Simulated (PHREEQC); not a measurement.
A made-up water analysis in mg/kgw, 25 °C, pH 7.18: Na 1630; K 436; Ca 388; Mg 310; Cl 3350; S(6) as SO4 1580; Alkalinity as HCO3 0.11; Ba 2.75.

Valence states are taken as typed.

All values are PHREEQC results (Pitzer model, pitzer.dat), not measurements.

Each row changes one thing in this solution. This is a speciation only: nothing precipitates in the calculation.

| case | ionic strength (mol/kgw) | HCO3- (mol/kgw) | CO2 (mol/kgw) | MgOH+ (mol/kgw) | HSO4- (mol/kgw) | CO3-2 (mol/kgw) | SI of Gypsum (CaSO4:2H2O) | SI of Barite (BaSO4) |
|---|---|---|---|---|---|---|---|---|
| as made | 0.166 | 1.57e-6 | 1.74e-7 | 1.10e-7 | 3.01e-8 | 3.60e-9 | -0.42 | +2.15 |
| temperature from 25 to 35 °C at the same typed pH | 0.166 | 1.20e-6 | 1.19e-7 | 2.50e-7 | 3.92e-8 | 3.30e-9 | -0.43 | +2.04 |
| pH from 7.18 to 6.68 at the same alkalinity | 0.166 | 2.06e-6 | 7.22e-7 | 3.47e-8 | 9.52e-8 | 1.49e-9 | -0.42 | +2.15 |
| K from 436 to 218 mg/kgw | 0.163 | 1.57e-6 | 1.75e-7 | 1.11e-7 | 3.02e-8 | 3.60e-9 | -0.41 | +2.16 |
| Alkalinity from 0.11 to 0.055 mg/kgw | 0.166 | 6.76e-7 | 7.50e-8 | 1.10e-7 | 3.01e-8 | 1.55e-9 | -0.42 | +2.15 |

Complexes and solids missing from the database can't appear. Some of these states are supersaturated (in Barite, for instance).
